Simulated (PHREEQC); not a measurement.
Model water analysis in mg/kgw, 20 °C, pH 6.38, pe 2.4: Na 0.203; K 0.112; Ca 0.369; Mg 1.63; Cl 2.19; S(6) as SO4 2.79; Alkalinity as HCO3 2.97; Fe(2) 0.00147; F 0.000351.

Cl is adjusted to close the charge balance.
Valence states are taken as typed.

Model: ion-association model, phreeqc.dat, run in PHREEQC.

Question: Give the saturation index SI = log(IAP/K) of Gypsum (CaSO4:2H2O), Siderite (FeCO3), before anything precipitates. Which could form?

Answer: Gypsum -5.06; Siderite -5.07. All of them are undersaturated. (pH 6.38.)

Fluoro complexes past AlF4- and FeF3 are missing from the database.
